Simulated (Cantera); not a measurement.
Feed: 1 mol Si3N4, a varied amount of O2, 1.2 mol N2, held at 1.33 mbar.

These are equilibrium values from Cantera (NASA tables, ideal gas, pure condensed phases), not measurements of a reactor. Candidate condensed phases: Si, SiO2, Si2N2O, Si3N4; 16 gas species. Mutual solubility and eutectic melting of coexisting phases are not modelled. The tables hold silica as quartz up to 1696 K and as liquid above; real silica turns to tridymite and cristobalite and melts near 1996 K. Equilibrium is a limit: real reactors are often held back by kinetics, nucleation or transport.

Question: What condenses at these points (T in K, n(O2) in mol): (1700, 0.75); (1900, 1.1); (2100, 0.92); (1400, 0.92); (1900, 0.61); (1700, 1.1); (1700, 0.27); (1300, 0.27)?

Answer: 
```tsv
T (K)	n(O2) in mol	condensed phases	Si condensed (%)
1700	0.75	Si + Si2N2O	96.3
1900	1.1	Si	24.8
2100	0.92	Si	18.9
1400	0.92	SiO2 + Si2N2O	99.9
1900	0.61	Si	57.8
1700	1.1	Si2N2O	53.3
1700	0.27	Si + Si2N2O	94.2
1300	0.27	Si2N2O + Si3N4	100.0
```
